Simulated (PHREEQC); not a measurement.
Model water analysis in mmol/kgw, 25 °C, pH 2.48, pe 9.3:

```tsv
constituent	mmol/kgw
Na	70.7
K	0.819
Ca	0.757
Mg	2.87
Cl	22.3
S(6)	32.6
Ni	0.0109
Zn	0.0142
Li	0.0879
Sr	2.24
Pb	0.0943
```

Valence states are taken as typed.

Equilibrium calculation in PHREEQC: ion-association model, wateq4f.dat.

This is a speciation only: nothing precipitates in the calculation.

Problem. Order these Pb species by the share of Pb that they hold, largest first: PbCl+, Pb(SO4)2-2, PbSO4, PbCl2, Pb+2.

Solution. PbSO4 (53 %), Pb+2 (30 %), PbCl+ (9.7 %), Pb(SO4)2-2 (6.7 %), PbCl2 (0.20 %)

The pH is 2.48 and the ionic strength 0.105 mol/kgw. Examples of supersaturated solids here: Celestite, Anglesite. Others may be too. Complexes and solids missing from the database can't appear.
